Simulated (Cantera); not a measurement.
# Adiabatic ignition

An adiabatic, constant-pressure homogeneous reactor starts with C2H4 : O2 : N2 = 1 : 2 : 19.4 (molar parts), equivalence ratio 1.5, at 975 K and 290000 Pa.

Computed with Cantera and GRI-Mech 3.0 (53 species, 325 reactions). GRI-Mech 3.0 was tuned for natural gas; its chemistry of ethylene as a main component is partial and can be far from experiment. Below about 1000 K GRI-Mech 3.0 lacks low-temperature oxidation paths.

| t (s) | T (K) | x C2H4 | x O2 | x H2O2 | x N2O | x HO2 | x C2H2 | x HCN |
|---|---|---|---|---|---|---|---|---|
| 8.00e-6 | 975 | 0.0446 | 0.0893 | <1e-12 | <1e-12 | <1e-12 | 1.63e-12 | <1e-12 |
| 1.92e-5 | 975 | 0.0446 | 0.0893 | <1e-12 | <1e-12 | <1e-12 | 3.90e-12 | <1e-12 |
| 4.60e-5 | 975 | 0.0446 | 0.0893 | <1e-12 | <1e-12 | <1e-12 | 9.35e-12 | <1e-12 |
| 0.000110 | 975 | 0.0446 | 0.0893 | <1e-12 | <1e-12 | <1e-12 | 2.24e-11 | <1e-12 |
| 0.000265 | 975 | 0.0446 | 0.0893 | <1e-12 | <1e-12 | <1e-12 | 5.38e-11 | <1e-12 |
| 0.000635 | 975 | 0.0446 | 0.0893 | <1e-12 | <1e-12 | <1e-12 | 1.29e-10 | <1e-12 |
| 0.00152 | 975 | 0.0446 | 0.0893 | <1e-12 | <1e-12 | <1e-12 | 3.09e-10 | <1e-12 |
| 0.00365 | 975 | 0.0446 | 0.0893 | <1e-12 | <1e-12 | <1e-12 | 7.42e-10 | <1e-12 |
| 0.00876 | 975 | 0.0446 | 0.0893 | <1e-12 | <1e-12 | <1e-12 | 1.78e-9 | <1e-12 |
| 0.0210 | 975 | 0.0446 | 0.0893 | <1e-12 | <1e-12 | 1.99e-12 | 4.27e-9 | <1e-12 |
| 0.0504 | 975 | 0.0446 | 0.0893 | <1e-12 | <1e-12 | 5.92e-12 | 1.02e-8 | <1e-12 |
| 0.121 | 975 | 0.0446 | 0.0893 | <1e-12 | <1e-12 | 2.42e-11 | 2.46e-8 | <1e-12 |
| 0.290 | 975 | 0.0446 | 0.0893 | <1e-12 | <1e-12 | 2.49e-10 | 5.89e-8 | <1e-12 |
| 0.695 | 981 | 0.0441 | 0.0884 | 0.000195 | 7.63e-11 | 7.12e-5 | 8.20e-6 | <1e-12 |
| 1.67 | 1907 | <1e-12 | 2.80e-8 | 2.20e-11 | 3.43e-10 | 1.32e-11 | <1e-12 | 8.54e-8 |
| 4.00 | 1907 | <1e-12 | 2.80e-8 | 2.20e-11 | 2.32e-10 | 1.32e-11 | <1e-12 | 3.87e-8 |
x: mole fraction; the columns are a selection and need not sum to one.

- time of steepest temperature rise: 0.698 s
- temperature at 4.00 s: 1907 K
- equilibrium temperature: 1907 K
- x(C2H4) at 4.00 s: <1e-12 (gas-phase equilibrium <1e-12)
- x(O2) at 4.00 s: 2.80e-8 (gas-phase equilibrium 2.80e-8)
- x(H2O2) at 4.00 s: 2.20e-11 (gas-phase equilibrium 2.20e-11)
